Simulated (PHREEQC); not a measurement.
Consider water at 25 °C with 3.1 mmol/kgw KOH, 3.1 mmol/kgw KNO3 and 52 mmol/kgw KH2PO4. It is in equilibrium with CO2 at log p = -3.4 (atm). Otherwise closed; pH follows from the charge balance.

Equilibrium calculation in PHREEQC: ion-association model, phreeqc.dat.

Each row changes one thing in this solution. No solid was allowed to form.

```csv
case,pH,ionic strength (mol/kgw),H2PO4- (mol/kgw),HPO4-2 (mol/kgw),KHPO4- (mol/kgw),CO2 (mol/kgw)
as made,5.72,0.0610,0.0489,0.00297,0.000144,1.34e-5
KH2PO4 from 0.052 to 0.078 mol/kgw,5.50,0.0870,0.0748,0.00295,0.000184,1.33e-5
0.03 mol/kgw CO2 added,5.72,0.0610,0.0489,0.00297,0.000144,1.34e-5
0.0045 mol/kgw HBr added,3.70,0.0585,0.0508,___,1.45e-6,1.34e-5
temperature from 25 to 55 °C,5.64,0.0611,0.0489,0.00298,0.000138,7.00e-6
temperature from 25 to 75 °C,5.59,0.0611,0.0488,0.00299,0.000133,5.25e-6
KNO3 replaced by KHSO4 at the same molality,4.54,___,0.0516,0.000206,9.95e-6,1.34e-5
```

Task: Complete the blanks.

Result: 
- 0.0045 mol/kgw HBr added, HPO4-2 (mol/kgw): 2.94e-5
- KNO3 replaced by KHSO4 at the same molality, ionic strength (mol/kgw): 0.0606

Constants without temperature data keep their 25 °C values here.
